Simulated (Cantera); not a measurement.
An adiabatic, constant-volume homogeneous reactor starts with C2H4 : O2 : N2 = 1 : 7.14 : 26.9 (molar parts), at 1523 K and 10.0 bar.

Detailed kinetics in Cantera: GRI-Mech 3.0 (53 species, 325 reactions). GRI-Mech 3.0 was tuned for natural gas; its chemistry of ethylene as a main component is partial and can be far from experiment.

One state of this run: T (K) = 2671; P (bar) = 17.6; x C2H4 = <1e-12; x O2 = 0.115; x O = 0.00258; x H2O = 0.0525; x NO = 0.00322; x CH3 = <1e-12. x: mole fraction; the columns are a selection and need not sum to one.

Problem. Which value of t (s) does it belong to?
(A) 8.05e-6
(B) 0.00851
(C) 0.000130
(D) 2.00e-6

Solution. C, 0.000130
